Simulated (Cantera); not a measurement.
Cantera with NASA thermochemical tables; ideal gases at 1 bar, condensed phases pure. Values are per mole of reaction as written; species without (g) are pure solids or liquids, kept so even where they would boil at 1 bar. NbO: taken at fixed stoichiometry.

NbO + O(g) → NbO2

```tsv
T (K)	ΔH° (kJ)	ΔS° (J/K)	ΔG° (kJ)	log10 K	condensed phases
300	-624.5	-152.6	-578.7	100.76	NbO(s), NbO2(s)
1250	?	?	?	?	NbO(s), NbO2(s)
1400	?	?	?	?	NbO(s), NbO2(s)
1550	-611.5	-140.7	-393.4	13.26	NbO(s), NbO2(s)
1700	-610.7	-140.2	-372.4	11.44	NbO(s), NbO2(s)
1850	-610.2	-139.9	-351.4	9.92	NbO(s), NbO2(s)
2000	-609.8	-139.7	-330.4	8.63	NbO(s), NbO2(s)
2150	?	?	?	?	NbO(s), NbO2(s)
2300	-601.7	-135.4	-290.4	6.59	NbO(l), NbO2(l)
2450	-600.1	-134.7	-270.1	5.76	NbO(l), NbO2(l)
2600	-598.5	-134.1	-249.9	5.02	NbO(l), NbO2(l)
2750	?	?	?	?	NbO(l), NbO2(l)
```

Some entries are withheld; supply them.


- 1250, ΔH° (kJ): -613.6
- 1250, ΔS° (J/K): -142.2
- 1250, ΔG° (kJ): -435.8
- 1250, log10 K: 18.21
- 1400, ΔH° (kJ): -612.4
- 1400, ΔS° (J/K): -141.3
- 1400, ΔG° (kJ): -414.6
- 1400, log10 K: 15.47
- 2150, ΔH° (kJ): -609.7
- 2150, ΔS° (J/K): -139.7
- 2150, ΔG° (kJ): -309.4
- 2150, log10 K: 7.52
- 2750, ΔH° (kJ): -596.9
- 2750, ΔS° (J/K): -133.5
- 2750, ΔG° (kJ): -229.9
- 2750, log10 K: 4.37
